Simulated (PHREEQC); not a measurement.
PHREEQC input (ion-association model, wateq4f.dat):

```
SOLUTION 1
  temp 25
  units mmol/kgw
  pH 7 charge
  C(4) 13.5
  N(-3) 27
END
```

Output:

```
Initial solution 1.

-----------------------------Solution composition------------------------------

	Elements           Molality       Moles

	C(4)              1.350e-02   1.350e-02
	N(-3)             2.700e-02   2.700e-02

----------------------------Description of solution----------------------------

                                       pH  =   9.213      Charge balance
                                       pe  =   4.000
                        Activity of water  =   0.999
                 Ionic strength (mol/kgw)  =   1.618e-02
                       Mass of water (kg)  =   1.000e+00
                 Total alkalinity (eq/kg)  =   2.700e-02
                       Total CO2 (mol/kg)  =   1.350e-02
                       Temperature (°C)  =  25.00
                  Electrical balance (eq)  =   3.160e-11
 Percent error, 100*(Cat-|An|)/(Cat+|An|)  =   0.00
                               Iterations  =   5
                                  Total H  = 1.111204e+02
                                  Total O  = 5.554672e+01

----------------------------Distribution of species----------------------------

                                               Log       Log       Log    mole V
   Species          Molality    Activity  Molality  Activity     Gamma  cm³/mol

   OH-             1.859e-05   1.632e-05    -4.731    -4.787    -0.057     (0)
   H+              6.832e-10   6.129e-10    -9.165    -9.213    -0.047      0.00
   H2O             5.551e+01   9.993e-01     1.744    -0.000     0.000     18.07
C(4)          1.350e-02
   HCO3-           1.215e-02   1.075e-02    -1.916    -1.969    -0.053     (0)
   CO3-2           1.340e-03   8.226e-04    -2.873    -3.085    -0.212     (0)
   CO2             1.477e-05   1.483e-05    -4.831    -4.829     0.002     (0)
H(0)          5.300e-30
   H2              2.650e-30   2.660e-30   -29.577   -29.575     0.002     (0)
N(-3)         2.700e-02
   NH4+            1.484e-02   1.308e-02    -1.828    -1.884    -0.055     (0)
   NH3             1.216e-02   1.216e-02    -1.915    -1.915     0.000     (0)
O(0)          1.173e-33
   O2              5.863e-34   5.885e-34   -33.232   -33.230     0.002     (0)

------------------------------Saturation indices-------------------------------

  Phase               SI** log IAP   log K(298 K,   1 atm)

  CO2(g)           -3.36     -4.83   -1.47  CO2
  H2(g)           -26.43    -29.58   -3.15  H2
  H2O(g)           -1.51     -0.00    1.51  H2O
  NH3(g)           -3.69     -1.92    1.77  NH3
  O2(g)           -30.34    -33.23   -2.89  O2

**For a gas, SI = log10(fugacity). Fugacity = pressure * phi / 1 atm.
  For ideal gases, phi = 1.
```

Precipitation was switched off in this run. Carbamate, which ammonia and carbonate form, is missing from the database. Rows of some solids may be left out of the saturation table. The pe isn't typed and stays at its default of 4, so the indices of metals, sulfur and redox gases mean little.
